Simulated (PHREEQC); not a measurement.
Ca(OH)2 is added in steps, without added water, to 1 kg of water holding 4.6 mmol/kgw HF, 0.044 mmol/kgw NH4F and 0.32 mmol/kgw H4SiO4, at 25 °C. Oxygen is held at 0.21 atm. The system is closed to CO2. Precipitation was switched off in this run.

Base run: PHREEQC, ion-association model, phreeqc.dat. Each further column changes one thing. The table gives H4SiO4 (mol/kgw).

| Ca(OH)2 added (mol) | base | HF from 0.0046 to 0.0023 mol/kgw | NH4F from 4.4e-05 to 4.4e-06 mol/kgw | HF from 0.0046 to 0.00414 mol/kgw | solids may form |
|---|---|---|---|---|---|
| 0 | 5.03e-5 | 0.000247 | 5.25e-5 | 8.03e-5 | 5.03e-5 |
| 0.0004 | 5.31e-5 | 0.000267 | 5.52e-5 | 8.60e-5 | 0.000101 |
| 0.0008 | 6.80e-5 | 0.000306 | 6.99e-5 | 0.000109 | 0.000174 |
| 0.0012 | 0.000108 | 0.000257 | 0.000109 | 0.000163 | 0.000250 |
| 0.0016 | 0.000184 | 3.48e-5 | 0.000185 | 0.000250 | 0.000306 |
| 0.002 | 0.000285 | 1.57e-5 | 0.000286 | 0.000320 | 0.000320 |
| 0.0024 | 0.000195 | 1.00e-5 | 0.000179 | 5.34e-5 | 0.000195 |
| 0.0028 | 3.06e-5 | 7.36e-6 | 2.91e-5 | 1.90e-5 | 3.00e-5 |
| 0.0032 | 1.48e-5 | 5.80e-6 | 1.44e-5 | 1.13e-5 | 1.45e-5 |

In at least one series the solution becomes supersaturated in solids that the run did not let form, among them Fluorite. SiF6-2 is the database's only silicon fluoride. Solids allowed in the column 'solids may form': Fluorite, SiO2(a).
